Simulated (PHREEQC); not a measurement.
Leach liquor

Make-up at 25 °C: 0.016 mol/kgw H2SO4, 0.00062 mol/kgw Al2(SO4)3 and 0.00024 mol/kgw Fe2(SO4)3. Closed to the air; pH follows from the charge balance.

The numbers come from PHREEQC with the ion-association model, wateq4f.dat.

Question: Give the saturation index SI = log(IAP/K) of Hematite (Fe2O3), Goethite (FeOOH), Fe(OH)3(a) (Fe(OH)3), before anything precipitates. Which could form?

Answer: Hematite +3.96; Goethite +0.97; Fe(OH)3(a) -4.92. Supersaturated: Hematite, Goethite. (pH 1.70.)

A positive SI says that a solid can form, not how fast.
